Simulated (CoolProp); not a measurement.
A simple Rankine cycle with isopentane: condensing at 308.15 K, boiler at 1.71 MPa, turbine inlet 423.1 K, turbine efficiency 0.9, pump efficiency 0.7, no recuperator. Each further row changes one setting.

The numbers come from the reference Helmholtz-energy equation of state, Lemmon 2006 in CoolProp. It is a short technical equation, of lower accuracy than the large ones.

```
case                             thermal efficiency (%)  net work (kJ/kg)  heat in (kJ/kg)  turbine exit temperature (K)  volume ratio over the turbine
-------------------------------  ----------------------  ----------------  ---------------  ----------------------------  -----------------------------
as stated                                          16.8              86.7              515                           [?]                           15.6
turbine inlet 443.1 K                              16.6              94.6              569                         380.0                            [?]
condensing temperature 300.15 K                    18.0              96.1              533                         351.4                            [?]
boiler pressure 1.2 MPa                             [?]              80.6              [?]                         370.6                           9.78
turbine efficiency 0.8                             14.9              76.6              515                         362.0                           15.8
```

**Question.** Complete the blanks.

**Answer.** 
- as stated, turbine exit temperature (K): 356.9
- turbine inlet 443.1 K, volume ratio over the turbine: 14.6
- condensing temperature 300.15 K, volume ratio over the turbine: 20.2
- boiler pressure 1.2 MPa, thermal efficiency (%): 15.0
- boiler pressure 1.2 MPa, heat in (kJ/kg): 536
